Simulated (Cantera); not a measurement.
Cantera run:

```python
import numpy as np
import cantera as ct

gas_names = """
    NH3 HCL H2 CL2
""".split()
cond_names = """
    NH4CL(a) NH4CL(b)
""".split()


# ... load() reads the species with a 1 bar reference pressure and builds the phases ...
species = {s.name: s for s in load("nasa_gas.yaml", gas_names) + load("nasa_condensed.yaml", cond_names)}
# Each term lists the table entries of one substance; the one whose range holds T is used.
reactions = {
    'NH4Cl = NH3(g) + HCl(g)':
        [(-1, ['NH4CL(a)', 'NH4CL(b)']), (1, ['NH3']), (1, ['HCL'])],
    '2 NH4Cl = H2(g) + 2 NH3(g) + Cl2(g)':
        [(-2, ['NH4CL(a)', 'NH4CL(b)']), (1, ['H2']), (2, ['NH3']), (1, ['CL2'])],
}


def pick(names, T):
    return next(species[n] for n in names if species[n].thermo.min_temp <= T <= species[n].thermo.max_temp)


results = []
for label, terms in reactions.items():
    print(label)
    print("     T/K   dH/kJ  dS/(J/K)   dG/kJ   log10 K")
    for T in [498, 523, 548, 573, 598, 623, 648, 673, 698, 723, 748]:
        used = [(nu, pick(names, T)) for nu, names in terms]
        dH = sum(nu * s.thermo.h(T) for nu, s in used) / 1e6
        dS = sum(nu * s.thermo.s(T) for nu, s in used) / 1e3
        dG = dH - T * dS / 1e3
        logK = -dG * 1e6 / (ct.gas_constant * T * np.log(10))
        results.append((label, T, dH, dS, dG, logK, [s.name for _, s in used]))
        print(f"{T:8g} {dH:8.1f} {dS:8.1f} {dG:8.1f} {logK:8.2f}")
```

It prints:

```
NH4Cl = NH3(g) + HCl(g)
     T/K   dH/kJ  dS/(J/K)   dG/kJ   log10 K
     498    166.5    261.0     36.5    -3.83
     523    166.0    260.1     30.0    -2.99
     548    165.4    259.0     23.5    -2.24
     573    164.8    258.0     17.0    -1.55
     598    164.2    256.9     10.6    -0.92
     623    163.5    255.7      4.2    -0.35
     648    162.8    254.6     -2.2     0.18
     673    162.0    253.4     -8.5     0.66
     698    161.1    252.2    -14.9     1.11
     723    160.3    250.9    -21.2     1.53
     748    159.3    249.7    -27.4     1.91
2 NH4Cl = H2(g) + 2 NH3(g) + Cl2(g)
     T/K   dH/kJ  dS/(J/K)   dG/kJ   log10 K
     498    518.8    505.1    267.3   -28.03
     523    518.0    503.5    254.7   -25.43
     548    517.0    501.7    242.1   -23.08
     573    516.0    499.9    229.6   -20.93
     598    514.9    498.0    217.1   -18.96
     623    513.7    496.0    204.7   -17.16
     648    512.4    493.9    192.3   -15.50
     673    511.0    491.8    180.0   -13.97
     698    509.4    489.6    167.7   -12.55
     723    507.8    487.3    155.5   -11.23
     748    506.1    485.0    143.3   -10.01
```

Standard-state values (1 bar) from the NASA 1993 polynomials, evaluated with Cantera. Condensed species are held in their standard states even where they would react or evaporate.
